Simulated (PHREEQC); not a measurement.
PHREEQC input (ion-association model, wateq4f.dat):

```
SOLUTION 1
  temp 75
  units mol/kgw
  pH 7 charge
  Cl 0.42
  Cd 0.21
END
```

Output (species under 1e-08 mol/kgw left out):

```
Initial solution 1.

-----------------------------Solution composition------------------------------

	Elements           Molality       Moles

	Cd                2.100e-01   2.100e-01
	Cl                4.200e-01   4.200e-01

----------------------------Description of solution----------------------------

                                       pH  =   5.026      Charge balance
                                       pe  =   4.000
                        Activity of water  =   0.994
                 Ionic strength (mol/kgw)  =   2.039e-01
                       Mass of water (kg)  =   1.000e+00
                 Total alkalinity (eq/kg)  =  -1.795e-14
                       Temperature (°C)  =  75.00
                  Electrical balance (eq)  =   5.264e-13
 Percent error, 100*(Cat-|An|)/(Cat+|An|)  =   0.00
                               Iterations  =   6
                                  Total H  = 1.110125e+02
                                  Total O  = 5.550623e+01

----------------------------Distribution of species----------------------------

                                               Log       Log       Log    mole V
   Species          Molality    Activity  Molality  Activity     Gamma  cm³/mol

   H+              1.206e-05   9.416e-06    -4.919    -5.026    -0.108      0.00
   OH-             3.020e-08   2.059e-08    -7.520    -7.686    -0.166     (0)
   H2O             5.551e+01   9.936e-01     1.744    -0.003     0.000     18.48
Cd            2.100e-01
   CdCl+           1.254e-01   9.062e-02    -0.902    -1.043    -0.141     (0)
   CdCl2           4.866e-02   5.100e-02    -1.313    -1.292     0.020     (0)
   Cd+2            2.615e-02   7.132e-03    -1.583    -2.147    -0.564     (0)
   CdCl3-          9.784e-03   7.071e-03    -2.009    -2.151    -0.141     (0)
   CdOHCl          9.386e-06   9.837e-06    -5.028    -5.007     0.020     (0)
   CdOH+           2.073e-06   1.498e-06    -5.683    -5.824    -0.141     (0)
   Cd2OH+3         5.713e-07   3.070e-08    -6.243    -7.513    -1.270     (0)
Cl            4.200e-01
   Cl-             1.679e-01   1.153e-01    -0.775    -0.938    -0.163     (0)
   CdCl+           1.254e-01   9.062e-02    -0.902    -1.043    -0.141     (0)
   CdCl2           4.866e-02   5.100e-02    -1.313    -1.292     0.020     (0)
   CdCl3-          9.784e-03   7.071e-03    -2.009    -2.151    -0.141     (0)
   CdOHCl          9.386e-06   9.837e-06    -5.028    -5.007     0.020     (0)

------------------------------Saturation indices-------------------------------

  Phase               SI** log IAP   log K(348 K,   1 atm)

  Cd(gamma)       -21.83    -10.15   11.68  Cd
  Cd(OH)2          -5.75      7.90   13.65  Cd(OH)2
  Cd(OH)2(a)       -3.64      7.90   11.54  Cd(OH)2
  CdCl2            -2.87     -4.02   -1.15  CdCl2
  CdCl2:2.5H2O     -2.27     -4.03   -1.76  CdCl2:2.5H2O
  CdCl2:H2O        -2.12     -4.03   -1.90  CdCl2:H2O
  CdMetal         -21.74    -10.15   11.60  Cd
  CdOHCl           -0.80      1.94    2.74  CdOHCl
  H2(g)           -18.05    -21.39   -3.34  H2
  H2O(g)           -0.41     -0.00    0.40  H2O
  Monteponite      -3.26      7.90   11.16  CdO
  O2(g)           -32.69    -35.79   -3.10  O2

**For a gas, SI = log10(fugacity). Fugacity = pressure * phi / 1 atm.
  For ideal gases, phi = 1.
```

No solid was allowed to form. Complexes and solids missing from the database can't appear. Away from 25 °C the constants follow the database's enthalpies or fits; those with neither stay at their 25 °C values. Rows of some solids may be left out of the saturation table. The pe isn't typed and stays at its default of 4, so the indices of metals, sulfur and redox gases mean little. Solids whose constants lack an enthalpy keep their 25 °C log K in the table.
